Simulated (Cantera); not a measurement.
Stirred combustor or abatement burner

A perfectly stirred reactor is fed with C2H6 : O2 : N2 = 1 : 2.06 : 7.74 (molar parts), equivalence ratio 1.7, at 0.513 atm; it is adiabatic with a 523 K inlet, and is followed from long to short residence time, starting on the burning branch (τ in s: 0.1, 0.035, 0.012, 0.0039, 0.0013, 0.00044, 0.00015, 5e-05, 1.7e-05).

Cantera simulation using GRI-Mech 3.0 (53 species, 325 reactions); the numbers are that mechanism's predictions, not measurements.

| τ (s) | T (K) | x C2H6 | x O2 | x CH4 | x CH2CO | x N2O |
|---|---|---|---|---|---|---|
| 0.10 | 1974 | 2.59e-6 | 0.000147 | 0.000468 | 3.23e-6 | 2.67e-8 |
| 0.035 | 1971 | 6.60e-6 | 0.000330 | 0.000671 | 6.68e-6 | 4.31e-8 |
| 0.012 | 1965 | 1.71e-5 | 0.000752 | 0.000939 | 1.33e-5 | 5.21e-8 |
| 0.0039 | 1951 | 4.83e-5 | 0.00185 | 0.00137 | 2.76e-5 | 4.06e-8 |
| 0.0013 | 1918 | 0.000150 | 0.00486 | 0.00217 | 6.27e-5 | 2.09e-8 |
| 0.00044 | 523 | 0.0926 | 0.191 | <1e-12 | <1e-12 | <1e-12 |
| 0.00015 | 523 | 0.0926 | 0.191 | <1e-12 | <1e-12 | <1e-12 |
| 5.0e-5 | 523 | 0.0926 | 0.191 | <1e-12 | <1e-12 | <1e-12 |
| 1.7e-5 | 523 | 0.0926 | 0.191 | <1e-12 | <1e-12 | <1e-12 |
x: mole fraction; the columns are a selection and need not sum to one.
